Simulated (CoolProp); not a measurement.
A single-stage vapour-compression cycle with the fluid: evaporating at 232.15 K (dew point), condensing at 292.15 K (bubble point), superheat 10 K, subcooling 5 K, compressor efficiency 0.9, no pressure losses. The same conditions are run with several fluids, on thermodynamics alone (safety and materials aside).

The numbers come from the reference Helmholtz-energy equation of state of each fluid (R1234ze(E): Thol 2016; CH2F2 (R32): Tillner-Roth 1997; R13: Platzer 1990; nitrous oxide: Lemmon 2006; R125: Lemmon 2005; sulfur dioxide: Gao 2016) in CoolProp. The equations of Platzer and Polt are older, rougher fits.

### Question
Rank R1234ze(E), CH2F2 (R32), R13, nitrous oxide, R125, sulfur dioxide by cooling COP, highest first.

### Answer
R1234ze(E) (2.76), sulfur dioxide (2.70), CH2F2 (R32) (2.65), R125 (2.54), nitrous oxide (2.27), R13 (2.10)

| fluid | pressure ratio | discharge temperature (K) | refrigerating effect (kJ/kg) | volumetric capacity (kJ/m³) |
|---|---|---|---|---|
| R1234ze(E) | 11.9 | 311.4 | 144 | 289 |
| CH2F2 (R32) | 8.46 | 379.9 | 286 | 1310 |
| R13 | 5.34 | 322.4 | 70.3 | 2400 |
| nitrous oxide | 5.45 | 368.7 | 210 | 4630 |
| R125 | 8.27 | 309.6 | 101 | 892 |
| sulfur dioxide | 15.7 | 443.5 | 347 | 226 |
